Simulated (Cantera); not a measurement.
Cantera with NASA thermochemical tables; ideal gases at 1 bar, condensed phases pure. Values are per mole of reaction as written; species without (g) are pure solids or liquids, kept so even where they would boil at 1 bar. VN, VO: taken at fixed stoichiometry.

3 NO2(g) + 2 VO → 3 NO(g) + V2O5, with ΔH° = -515.8 kJ and ΔS° = -35.7 J/K at 300 K.

### Question
How far is the shortcut ΔG° ≈ ΔH°(300 K) − T·ΔS°(300 K) from the full temperature-dependent value at 423, 473, 523, 573, 623, 673, 723, 773, 823, 873, 923 K?

### Answer
```json
[
 {"T (K)": "423", "shortcut (kJ)": "-500.7", "full (kJ)": "-501.1", "difference (kJ)": "0.4", "difference in log10 K": "-0.05"},
 {"T (K)": "473", "shortcut (kJ)": "-498.9", "full (kJ)": "-499.7", "difference (kJ)": "0.8", "difference in log10 K": "-0.09"},
 {"T (K)": "523", "shortcut (kJ)": "-497.1", "full (kJ)": "-498.4", "difference (kJ)": "1.3", "difference in log10 K": "-0.13"},
 {"T (K)": "573", "shortcut (kJ)": "-495.3", "full (kJ)": "-497.2", "difference (kJ)": "1.9", "difference in log10 K": "-0.17"},
 {"T (K)": "623", "shortcut (kJ)": "-493.5", "full (kJ)": "-496.1", "difference (kJ)": "2.5", "difference in log10 K": "-0.21"},
 {"T (K)": "673", "shortcut (kJ)": "-491.7", "full (kJ)": "-495.0", "difference (kJ)": "3.3", "difference in log10 K": "-0.25"},
 {"T (K)": "723", "shortcut (kJ)": "-490.0", "full (kJ)": "-494.0", "difference (kJ)": "4.0", "difference in log10 K": "-0.29"},
 {"T (K)": "773", "shortcut (kJ)": "-488.2", "full (kJ)": "-493.0", "difference (kJ)": "4.8", "difference in log10 K": "-0.33"},
 {"T (K)": "823", "shortcut (kJ)": "-486.4", "full (kJ)": "-492.1", "difference (kJ)": "5.7", "difference in log10 K": "-0.36"},
 {"T (K)": "873", "shortcut (kJ)": "-484.6", "full (kJ)": "-491.2", "difference (kJ)": "6.6", "difference in log10 K": "-0.39"},
 {"T (K)": "923", "shortcut (kJ)": "-482.8", "full (kJ)": "-490.3", "difference (kJ)": "7.4", "difference in log10 K": "-0.42"}
]
```
The shortcut ignores the heat-capacity change of the reaction.
